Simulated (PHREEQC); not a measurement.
PHREEQC input (ion-association model, phreeqc.dat):

```
SOLUTION 1
  temp 20
  units mg/kgw
  pH 3.09
  pe 10.4
  Na 104
  K 53.5
  Ca 102
  Mg 30.1
  Cl 122 charge
  S(6) 655 as SO4
  Al 10.8
END
```

Output:

```
Initial solution 1.

-----------------------------Solution composition------------------------------

	Elements           Molality       Moles

	Al                4.003e-04   4.003e-04
	Ca                2.545e-03   2.545e-03
	Cl                2.186e-03   2.186e-03  Charge balance
	K                 1.368e-03   1.368e-03
	Mg                1.238e-03   1.238e-03
	Na                4.524e-03   4.524e-03
	S(6)              6.818e-03   6.818e-03

----------------------------Description of solution----------------------------

                                       pH  =   3.090
                                       pe  =  10.400
    Specific Conductance (µS/cm,  20°C)  = 1528
                        Density (g/cm³)  =   0.99916
                               Volume (L)  =   1.00188
                        Activity of water  =   1.000
                 Ionic strength (mol/kgw)  =   2.132e-02
                       Mass of water (kg)  =   1.000e+00
                 Total alkalinity (eq/kg)  =  -1.164e-03
                       Temperature (°C)  =  20.00
                  Electrical balance (eq)  =  -3.048e-14
 Percent error, 100*(Cat-|An|)/(Cat+|An|)  =  -0.00
                               Iterations  =   9
                                  Total H  = 1.110136e+02
                                  Total O  = 5.553349e+01

----------------------------Distribution of species----------------------------

                                               Log       Log       Log    mole V
   Species          Molality    Activity  Molality  Activity     Gamma  cm³/mol

   H+              9.154e-04   8.128e-04    -3.038    -3.090    -0.052      0.00
   OH-             9.739e-12   8.419e-12   -11.011   -11.075    -0.063     -4.20
   H2O             5.551e+01   9.997e-01     1.744    -0.000     0.000     18.05
Al            4.003e-04
   AlSO4+          2.903e-04   2.524e-04    -3.537    -3.598    -0.061     (0)
   Al+3            8.257e-05   2.833e-05    -4.083    -4.548    -0.465    -41.34
   Al(SO4)2-       2.698e-05   2.345e-05    -4.569    -4.630    -0.061     (0)
   AlOH+2          4.277e-07   2.491e-07    -6.369    -6.604    -0.235    -27.26
   AlHSO4+2        3.068e-08   1.746e-08    -7.513    -7.758    -0.245     (0)
   Al(OH)2+        1.753e-09   1.532e-09    -8.756    -8.815    -0.059     (0)
   Al(OH)3         1.888e-13   1.897e-13   -12.724   -12.722     0.002     (0)
   Al(OH)4-        4.759e-16   4.138e-16   -15.322   -15.383    -0.061     (0)
Ca            2.545e-03
   Ca+2            1.957e-03   1.140e-03    -2.708    -2.943    -0.235    -17.88
   CaSO4           5.842e-04   5.871e-04    -3.233    -3.231     0.002      7.30
   CaHSO4+         3.372e-06   2.928e-06    -5.472    -5.533    -0.061     (0)
   CaOH+           2.678e-13   2.326e-13   -12.572   -12.633    -0.061     (0)
Cl            2.186e-03
   Cl-             2.186e-03   1.893e-03    -2.660    -2.723    -0.063     18.01
H(0)          1.552e-30
   H2              7.760e-31   7.798e-31   -30.110   -30.108     0.002     28.61
K             1.368e-03
   K+              1.342e-03   1.161e-03    -2.872    -2.935    -0.063      8.93
   KSO4-           2.572e-05   2.247e-05    -4.590    -4.648    -0.059     34.07
Mg            1.238e-03
   Mg+2            9.084e-04   5.354e-04    -3.042    -3.271    -0.230    -21.32
   MgSO4           3.297e-04   3.313e-04    -3.482    -3.480     0.002      5.63
   MgOH+           1.720e-12   1.510e-12   -11.765   -11.821    -0.056     (0)
Na            4.524e-03
   Na+             4.459e-03   3.883e-03    -2.351    -2.411    -0.060     -1.60
   NaSO4-          6.491e-05   5.671e-05    -4.188    -4.246    -0.059     14.85
   NaOH            3.253e-24   3.269e-24   -23.488   -23.486     0.002     (0)
O(0)          3.115e-34
   O2              1.558e-34   1.565e-34   -33.808   -33.805     0.002     29.98
S(6)          6.818e-03
   SO4-2           5.220e-03   3.009e-03    -2.282    -2.522    -0.239     14.21
   CaSO4           5.842e-04   5.871e-04    -3.233    -3.231     0.002      7.30
   MgSO4           3.297e-04   3.313e-04    -3.482    -3.480     0.002      5.63
   AlSO4+          2.903e-04   2.524e-04    -3.537    -3.598    -0.061     (0)
   HSO4-           2.461e-04   2.137e-04    -3.609    -3.670    -0.061     40.01
   NaSO4-          6.491e-05   5.671e-05    -4.188    -4.246    -0.059     14.85
   Al(SO4)2-       2.698e-05   2.345e-05    -4.569    -4.630    -0.061     (0)
   KSO4-           2.572e-05   2.247e-05    -4.590    -4.648    -0.059     34.07
   CaHSO4+         3.372e-06   2.928e-06    -5.472    -5.533    -0.061     (0)
   AlHSO4+2        3.068e-08   1.746e-08    -7.513    -7.758    -0.245     (0)

------------------------------Saturation indices-------------------------------

  Phase               SI** log IAP   log K(293 K,   1 atm)

  Al(OH)3(a)       -6.41      4.72   11.13  Al(OH)3
  Alunite          -2.31     -3.08   -0.77  KAl3(SO4)2(OH)6
  Gibbsite         -3.67      4.72    8.40  Al(OH)3
  Gypsum           -0.88     -5.47   -4.58  CaSO4:2H2O
  H2(g)           -27.02    -30.11   -3.09  H2
  H2O(g)           -1.63     -0.00    1.63  H2O
  Halite           -6.70     -5.13    1.57  NaCl
  O2(g)           -30.95    -33.81   -2.85  O2
  Sylvite          -6.53     -5.66    0.87  KCl

**For a gas, SI = log10(fugacity). Fugacity = pressure * phi / 1 atm.
  For ideal gases, phi = 1.
```

Precipitation was switched off in this run. Rows of some solids may be left out of the saturation table.
